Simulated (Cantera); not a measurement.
What does this Cantera script print?

```python
import numpy as np
import cantera as ct

gas_names = [...]  # 109 gases of nasa_gas.yaml made of C, Cl, H, Si
cond_names = """
    C(gr) C6H6(L) C7H8(L) C8H18(L),n-octa Si(cr) Si(L) SiC(b)
""".split()


# ... load() reads the species with a 1 bar reference pressure and builds the phases ...
atoms = {
    'CH3SiCl3': {'C': 1, 'H': 3, 'Si': 1, 'CL': 3},
    'HCl': {'H': 1, 'CL': 1},
    'H2': {'H': 2},
}
top_T = {'C(gr)': 4500, 'SiC(b)': 3050}  # K; cautious upper limits of use, not melting points


# ... equilibrate(T, P, feed) seeds the gas with the atoms and calls Mixture.equilibrate('TP', solver="vcs", rtol=1e-11, max_steps=5000) ...
results = []
P = 9500  # Pa
for T in [1700, 1750, 1800, 1850, 1900, 1950, 2000, 2050, 2100, 2150, 2200, 2250, 2300, 2350]:
    for m in [240, 280, 330, 390, 470, 550, 650, 780, 920, 1100, 1300, 1500, 1800]:
        feed = {'CH3SiCl3': 1, 'HCl': 3.2, 'H2': m}  # mol
        mix = equilibrate(T, P, feed)
        results.append((T, P, feed, dict(zip(mix.species_names, mix.species_moles))))

for T, P, feed, n in results:
    print(f"{T:7g} {feed['H2']:10.4g}  " + (" + ".join(c for c in cond_names if n.get(c, 0) > 1e-12) or "gas only"))
```

Result:

```
   1700        240  SiC(b)
   1700        280  SiC(b)
   1700        330  SiC(b)
   1700        390  SiC(b)
   1700        470  SiC(b)
   1700        550  SiC(b)
   1700        650  SiC(b)
   1700        780  SiC(b)
   1700        920  SiC(b)
   1700       1100  SiC(b)
   1700       1300  SiC(b)
   1700       1500  SiC(b)
   1700       1800  SiC(b)
   1750        240  SiC(b)
   1750        280  SiC(b)
   1750        330  SiC(b)
   1750        390  SiC(b)
   1750        470  SiC(b)
   1750        550  SiC(b)
   1750        650  SiC(b)
   1750        780  SiC(b)
   1750        920  SiC(b)
   1750       1100  SiC(b)
   1750       1300  SiC(b)
   1750       1500  SiC(b)
   1750       1800  SiC(b)
   1800        240  SiC(b)
   1800        280  SiC(b)
   1800        330  SiC(b)
   1800        390  SiC(b)
   1800        470  SiC(b)
   1800        550  SiC(b)
   1800        650  SiC(b)
   1800        780  SiC(b)
   1800        920  SiC(b)
   1800       1100  SiC(b)
   1800       1300  SiC(b)
   1800       1500  SiC(b)
   1800       1800  SiC(b)
   1850        240  SiC(b)
   1850        280  SiC(b)
   1850        330  SiC(b)
   1850        390  SiC(b)
   1850        470  SiC(b)
   1850        550  SiC(b)
   1850        650  SiC(b)
   1850        780  SiC(b)
   1850        920  SiC(b)
   1850       1100  SiC(b)
   1850       1300  SiC(b)
   1850       1500  SiC(b)
   1850       1800  SiC(b)
   1900        240  SiC(b)
   1900        280  SiC(b)
   1900        330  SiC(b)
   1900        390  SiC(b)
   1900        470  SiC(b)
   1900        550  SiC(b)
   1900        650  SiC(b)
   1900        780  SiC(b)
   1900        920  SiC(b)
   1900       1100  SiC(b)
   1900       1300  SiC(b)
   1900       1500  SiC(b)
   1900       1800  SiC(b)
   1950        240  SiC(b)
   1950        280  SiC(b)
   1950        330  SiC(b)
   1950        390  SiC(b)
   1950        470  SiC(b)
   1950        550  SiC(b)
   1950        650  SiC(b)
   1950        780  SiC(b)
   1950        920  SiC(b)
   1950       1100  SiC(b)
   1950       1300  SiC(b)
   1950       1500  SiC(b)
   1950       1800  SiC(b)
   2000        240  SiC(b)
   2000        280  SiC(b)
   2000        330  SiC(b)
   2000        390  SiC(b)
   2000        470  SiC(b)
   2000        550  SiC(b)
   2000        650  SiC(b)
   2000        780  SiC(b)
   2000        920  SiC(b)
   2000       1100  SiC(b)
   2000       1300  SiC(b)
   2000       1500  SiC(b)
   2000       1800  SiC(b)
   2050        240  SiC(b)
   2050        280  SiC(b)
   2050        330  SiC(b)
   2050        390  SiC(b)
   2050        470  SiC(b)
   2050        550  SiC(b)
   2050        650  SiC(b)
   2050        780  SiC(b)
   2050        920  SiC(b)
   2050       1100  SiC(b)
   2050       1300  SiC(b)
   2050       1500  SiC(b)
   2050       1800  SiC(b)
   2100        240  SiC(b)
   2100        280  SiC(b)
   2100        330  SiC(b)
   2100        390  SiC(b)
   2100        470  SiC(b)
   2100        550  SiC(b)
   2100        650  SiC(b)
   2100        780  SiC(b)
   2100        920  SiC(b)
   2100       1100  SiC(b)
   2100       1300  SiC(b)
   2100       1500  SiC(b)
   2100       1800  SiC(b)
   2150        240  SiC(b)
   2150        280  SiC(b)
   2150        330  SiC(b)
   2150        390  SiC(b)
   2150        470  SiC(b)
   2150        550  SiC(b)
   2150        650  SiC(b)
   2150        780  SiC(b)
   2150        920  SiC(b)
   2150       1100  SiC(b)
   2150       1300  SiC(b)
   2150       1500  gas only
   2150       1800  gas only
   2200        240  SiC(b)
   2200        280  SiC(b)
   2200        330  SiC(b)
   2200        390  SiC(b)
   2200        470  SiC(b)
   2200        550  SiC(b)
   2200        650  SiC(b)
   2200        780  SiC(b)
   2200        920  gas only
   2200       1100  gas only
   2200       1300  gas only
   2200       1500  gas only
   2200       1800  gas only
   2250        240  SiC(b)
   2250        280  SiC(b)
   2250        330  SiC(b)
   2250        390  SiC(b)
   2250        470  gas only
   2250        550  gas only
   2250        650  gas only
   2250        780  gas only
   2250        920  gas only
   2250       1100  gas only
   2250       1300  gas only
   2250       1500  gas only
   2250       1800  gas only
   2300        240  SiC(b)
   2300        280  gas only
   2300        330  gas only
   2300        390  gas only
   2300        470  gas only
   2300        550  gas only
   2300        650  gas only
   2300        780  gas only
   2300        920  gas only
   2300       1100  gas only
   2300       1300  gas only
   2300       1500  gas only
   2300       1800  gas only
   2350        240  gas only
   2350        280  gas only
   2350        330  gas only
   2350        390  gas only
   2350        470  gas only
   2350        550  gas only
   2350        650  gas only
   2350        780  gas only
   2350        920  gas only
   2350       1100  gas only
   2350       1300  gas only
   2350       1500  gas only
   2350       1800  gas only
```

These are equilibrium values from Cantera (NASA tables, ideal gas, pure condensed phases), not measurements of a reactor. The feed counts by its element totals alone. The tables' values for SiCl3 are old estimates.
